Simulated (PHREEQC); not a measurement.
PHREEQC input (ion-association model, phreeqc.dat):

```
SOLUTION 1
  temp 29
  units mmol/kgw
  pH 7 charge
  C(4) 17
  Na 103
  P 37
  Cl 12
END
```

Output (species under 1e-10 mol/kgw left out):

```
Initial solution 1.

-----------------------------Solution composition------------------------------

	Elements           Molality       Moles

	C(4)              1.700e-02   1.700e-02
	Cl                1.200e-02   1.200e-02
	Na                1.030e-01   1.030e-01
	P                 3.700e-02   3.700e-02

----------------------------Description of solution----------------------------

                                       pH  =   8.455      Charge balance
                                       pe  =   4.000
    Specific Conductance (µS/cm,  29°C)  = 8501
                        Density (g/cm³)  =   1.00236
                               Volume (L)  =   1.00500
                        Activity of water  =   0.997
                 Ionic strength (mol/kgw)  =   1.344e-01
                       Mass of water (kg)  =   1.000e+00
                 Total alkalinity (eq/kg)  =   5.400e-02
                       Total CO2 (mol/kg)  =   1.700e-02
                       Temperature (°C)  =  29.00
                  Electrical balance (eq)  =  -5.420e-14
 Percent error, 100*(Cat-|An|)/(Cat+|An|)  =  -0.00
                               Iterations  =   8
                                  Total H  = 1.110663e+02
                                  Total O  = 5.570513e+01

----------------------------Distribution of species----------------------------

                                               Log       Log       Log    mole V
   Species          Molality    Activity  Molality  Activity     Gamma  cm³/mol

   OH-             5.264e-06   3.881e-06    -5.279    -5.411    -0.132     -3.50
   H+              4.317e-09   3.507e-09    -8.365    -8.455    -0.090      0.00
   H2O             5.551e+01   9.972e-01     1.744    -0.001     0.000     18.09
C(4)          1.700e-02
   HCO3-           1.554e-02   1.195e-02    -1.809    -1.923    -0.114     25.57
   CO3-2           4.930e-04   1.725e-04    -3.307    -3.763    -0.456     -3.69
   NaHCO3          4.882e-04   5.036e-04    -3.311    -3.298     0.013      1.80
   NaCO3-          3.933e-04   3.004e-04    -3.405    -3.522    -0.117      0.26
   CO2             8.761e-05   9.036e-05    -4.057    -4.044     0.013     34.63
   (CO2)2          1.653e-10   1.705e-10    -9.782    -9.768     0.013     69.25
Cl            1.200e-02
   Cl-             1.200e-02   8.924e-03    -1.921    -2.049    -0.129     18.49
Na            1.030e-01
   Na+             9.988e-02   7.662e-02    -1.001    -1.116    -0.115     -0.84
   NaHPO4-         2.234e-03   1.718e-03    -2.651    -2.765    -0.114     43.61
   NaHCO3          4.882e-04   5.036e-04    -3.311    -3.298     0.013      1.80
   NaCO3-          3.933e-04   3.004e-04    -3.405    -3.522    -0.117      0.26
P             3.700e-02
   HPO4-2          3.392e-02   1.150e-02    -1.470    -1.939    -0.470      7.88
   NaHPO4-         2.234e-03   1.718e-03    -2.651    -2.765    -0.114     43.61
   H2PO4-          8.261e-04   6.354e-04    -3.083    -3.197    -0.114     33.60
   PO4-3           2.223e-05   1.600e-06    -4.653    -5.796    -1.143    -20.80
   H3PO4           3.334e-10   3.439e-10    -9.477    -9.464     0.013     47.61

------------------------------Saturation indices-------------------------------

  Phase               SI** log IAP   log K(302 K,   1 atm)

  CO2(g)           -2.53     -4.04   -1.51  CO2
  H2(g)           -24.97    -28.08   -3.11  H2
  H2O(g)           -1.40     -0.00    1.40  H2O
  Halite           -4.74     -3.17    1.57  NaCl
  O2(g)           -32.03    -34.95   -2.92  O2

**For a gas, SI = log10(fugacity). Fugacity = pressure * phi / 1 atm.
  For ideal gases, phi = 1.
```

This is a speciation only: nothing precipitates in the calculation. Complexes and solids missing from the database can't appear. Rows of some solids may be left out of the saturation table. The pe isn't typed and stays at its default of 4, so the indices of metals, sulfur and redox gases mean little.
